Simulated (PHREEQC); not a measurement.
PHREEQC input (ion-association model, wateq4f.dat):

```
SOLUTION 1
  temp 25
  units mmol/kgw
  pH 7 charge
  B 11
  F 44
  N(-3) 11
END
```

Output (species under 1e-08 mol/kgw left out):

```
Initial solution 1.

-----------------------------Solution composition------------------------------

	Elements           Molality       Moles

	B                 1.100e-02   1.100e-02
	F                 4.400e-02   4.400e-02
	N(-3)             1.100e-02   1.100e-02

----------------------------Description of solution----------------------------

                                       pH  =   2.941      Charge balance
                                       pe  =   4.000
                        Activity of water  =   0.999
                 Ionic strength (mol/kgw)  =   1.226e-02
                       Mass of water (kg)  =   1.000e+00
                 Total alkalinity (eq/kg)  =  -3.300e-02
                       Temperature (°C)  =  25.00
                  Electrical balance (eq)  =  -3.058e-11
 Percent error, 100*(Cat-|An|)/(Cat+|An|)  =  -0.00
                               Iterations  =   7
                                  Total H  = 1.110666e+02
                                  Total O  = 5.551131e+01

----------------------------Distribution of species----------------------------

                                               Log       Log       Log    mole V
   Species          Molality    Activity  Molality  Activity     Gamma  cm³/mol

   H+              1.265e-03   1.147e-03    -2.898    -2.941    -0.043      0.00
   H2O             5.551e+01   9.995e-01     1.744    -0.000     0.000     18.07
B             1.100e-02
   BF4-            8.632e-03   7.662e-03    -2.064    -2.116    -0.052     (0)
   H3BO3           1.203e-03   1.206e-03    -2.920    -2.919     0.001     (0)
   BF3OH-          8.520e-04   7.563e-04    -3.070    -3.121    -0.052     (0)
   BF2(OH)2-       3.125e-04   2.774e-04    -3.505    -3.557    -0.052     (0)
   BF(OH)3-        1.173e-06   1.041e-06    -5.931    -5.983    -0.052     (0)
F             4.400e-02
   BF4-            8.632e-03   7.662e-03    -2.064    -2.116    -0.052     (0)
   HF              3.717e-03   3.728e-03    -2.430    -2.429     0.001     (0)
   F-              2.433e-03   2.168e-03    -2.614    -2.664    -0.050     (0)
   BF3OH-          8.520e-04   7.563e-04    -3.070    -3.121    -0.052     (0)
   BF2(OH)2-       3.125e-04   2.774e-04    -3.505    -3.557    -0.052     (0)
   H2F2            3.611e-05   3.621e-05    -4.442    -4.441     0.001     (0)
   HF2-            3.479e-05   3.100e-05    -4.458    -4.509    -0.050     (0)
   BF(OH)3-        1.173e-06   1.041e-06    -5.931    -5.983    -0.052     (0)
N(-3)         1.100e-02
   NH4+            1.100e-02   9.827e-03    -1.959    -2.008    -0.049     (0)

------------------------------Saturation indices-------------------------------

  Phase               SI** log IAP   log K(298 K,   1 atm)

  H2(g)           -13.88    -17.03   -3.15  H2
  H2O(g)           -1.51     -0.00    1.51  H2O
  NH3(g)          -10.08     -8.31    1.77  NH3
  O2(g)           -55.43    -58.32   -2.89  O2

**For a gas, SI = log10(fugacity). Fugacity = pressure * phi / 1 atm.
  For ideal gases, phi = 1.
```

No solid was allowed to form. Complexes and solids missing from the database can't appear. Real BF4- forms and hydrolyses slowly; the run takes it at equilibrium. Rows of some solids may be left out of the saturation table. The pe isn't typed and stays at its default of 4, so the indices of metals, sulfur and redox gases mean little.
